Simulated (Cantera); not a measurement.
A closed system holds: 1 mol Fe2O3, 0.079 mol Cl2.

Cantera equilibrium calculation (NASA polynomials, part measured and part estimated; ideal gas, pure solids and liquids). Candidate condensed phases: Fe, FeCl2, FeCl3, FeO, Fe2O3, Fe3O4; 13 gas species. Mutual solubility and eutectic melting of coexisting phases are not modelled. Condensed phases not in the tables: FeOCl. Rates play no part.

Problem. What condenses at these points (T in K, P in Pa): (1698, 500000); (1598, 4000); (998, 7900); (1398, 16000); (1698, 63000); (1698, 2000)?

Solution. 
```csv
T (K),P in Pa,condensed phases,Fe condensed (%)
1698,500000,Fe2O3,97.4
1598,4000,Fe3O4,96.8
998,7900,Fe2O3,99.8
1398,16000,Fe2O3,98.0
1698,63000,Fe2O3 + Fe3O4,97.0
1698,2000,Fe3O4,96.8
```
